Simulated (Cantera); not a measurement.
## Stirred combustor or abatement burner

A perfectly stirred reactor is fed with CH3OH : O2 : N2 : H2 = 1 : 1.83 : 6.88 : 0.21 (molar parts), at 10.0 bar; it is adiabatic with a 475 K inlet, and is followed from long to short residence time, starting on the burning branch (τ in s: 0.021, 0.0096, 0.0043, 0.002, 0.00089, 0.0004, 0.00018, 8.3e-05, 3.8e-05, 1.7e-05).

Detailed kinetics in Cantera: GRI-Mech 3.0 (53 species, 325 reactions). GRI-Mech 3.0 was tuned for natural gas; its chemistry of methanol as a main component is partial and can be far from experiment.

```csv
τ (s),T (K),x CH3OH,x O2,x C2H6,x CH2O,x CO2,x C2H2,x H2O2
0.021,2263,6.89e-7,0.0216,<1e-12,6.96e-7,0.0946,7.07e-12,4.10e-7
0.0096,2262,1.45e-6,0.0221,<1e-12,1.47e-6,0.0943,2.67e-11,4.28e-7
0.0043,2258,3.04e-6,0.0225,1.48e-12,3.07e-6,0.0938,8.75e-11,4.61e-7
0.0020,2249,5.95e-6,0.0231,3.97e-12,5.99e-6,0.0930,2.11e-10,5.19e-7
0.00089,2234,1.15e-5,0.0239,8.75e-12,1.16e-5,0.0914,3.91e-10,6.27e-7
0.00040,2209,2.13e-5,0.0252,1.62e-11,2.13e-5,0.0890,5.76e-10,8.00e-7
0.00018,2174,3.85e-5,0.0271,3.24e-11,3.84e-5,0.0855,8.51e-10,1.06e-6
8.3e-5,2128,6.84e-5,0.0297,8.92e-11,6.76e-5,0.0809,1.62e-9,1.42e-6
3.8e-5,2065,0.000127,0.0335,3.96e-10,0.000123,0.0744,4.64e-9,1.95e-6
1.7e-5,1973,0.000278,0.0399,3.05e-9,0.000258,0.0639,1.98e-8,2.88e-6
```
x: mole fraction; the columns are a selection and need not sum to one.
